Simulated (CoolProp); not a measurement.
1000 sccm (0 °C, 1 atm) of nitrogen bubbles through liquid acetone at 308.6 K and leaves saturated at a total pressure of 0.15 MPa (ideal gas phase). Each further row changes one setting.

The numbers come from the reference Helmholtz-energy equation of state, Lemmon 2006 in CoolProp. It is a short technical equation, of lower accuracy than the large ones.

| case | vapour pressure (kPa) | mole fraction of vapour | delivery (mg/min) | delivery (sccm) | change of delivery for a bath 1 K warmer (%) |
|---|---|---|---|---|---|
| as stated | 47.4 | 0.316 | 1200 | 461 | 6.0 |
| bath temperature 313.6 K | 57.6 | 0.384 | 1610 | 623 | 6.5 |
| total pressure 0.3 MPa | 47.4 | 0.158 | 486 | 187 | 4.8 |
